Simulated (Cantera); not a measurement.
# Si(CH3)4 + CH4 + H2 (silicon carbide growth)

A closed system holds: 1 mol Si(CH3)4, 0.36 mol CH4, 300 mol H2.

Equilibrium computed with Cantera from the NASA thermochemical tables; the gas is ideal and each condensed phase is pure. Candidate condensed phases: C, C6H6, C7H8, C8H18, Si, SiC; 87 gas species. Rates play no part.

Stable condensed phases:

```
T in K \ P in Pa
            100    320   1000   3200  10000  32000 100000
   2448       A      A      A      A      A      A      B
   2298       C      C      C      C      D      D      D
   2148       C      C      D      D      D      D      D
   1998       D      D      D      D      D      D      D
   1848       D      D      D      D      D      D      D
   1698       D      D      D      D      D      D      D
   1548       D      D      D      D      D      D      D
   1398       D      D      D      D      D      D      D
   1248       D      D      D      D      D      D      D
   1098       D      D      D      D      D      B      B
```

A: gas only; B: SiC; C: C; D: C + SiC.
